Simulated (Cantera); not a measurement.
# TiN + Cl₂ + H₂ (nitride etching)

Input: 1 mol TiN, 1.1 mol Cl₂, 25 mol H₂, held at 1450 K and 10000 Pa.

Method: chemical equilibrium by Gibbs-energy minimisation in Cantera with the NASA 1993 tables (ideal gas, pure condensed phases). Candidate condensed phases: NH₄Cl, Ti, TiCl₂, TiCl₃, TiCl₄, TiN; 17 gas species. TiN: taken at fixed stoichiometry. The numbers say what is thermodynamically allowed, not how fast it happens.

The x(H₂) comes out as 0.917, the x(HCl) is 0.0817 and the x(TiCl₃) is 0.000748. The x(N₂) comes out as 0.000423. The x(TiCl₄) is 8.88e-5 and the x(H) is 2.86e-5. The x(TiCl₂) comes out as 9.89e-6 and the x(Cl) is 2.08e-6. The n(TiN(s)) is 0.978 mol and the gas amount comes out as 26.10 mol. The log10 activity of Ti(β) (absent) is -5.04 and the log10 activity of TiCl₄(l) (absent) is -7.07.
